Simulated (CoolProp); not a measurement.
The fluid at 300.26 K and 1.73 MPa is throttled through a valve to 0.351 MPa with no heat exchange. The same conditions are run with several fluids, on thermodynamics alone (safety and materials aside).

Computed with CoolProp (reference Helmholtz-energy equation of state of each fluid (tetrahydrofuran: Fiedler 2023; octamethylcyclotetrasiloxane (D4): Thol 2015; propyne: Polt 1992; R1234ze(E): Thol 2016; toluene: Lemmon 2006)). The equations of Platzer and Polt are older, rougher fits.

```tsv
fluid	temperature change (K)	final phase	final density (kg/m³)
tetrahydrofuran	+0.6	liquid	879
octamethylcyclotetrasiloxane (D4)	+0.6	liquid	948
propyne	-18.7	two-phase, vapour fraction 0.088	67.3
R1234ze(E)	-13.2	two-phase, vapour fraction 0.105	157
toluene	+0.6	liquid	860
```
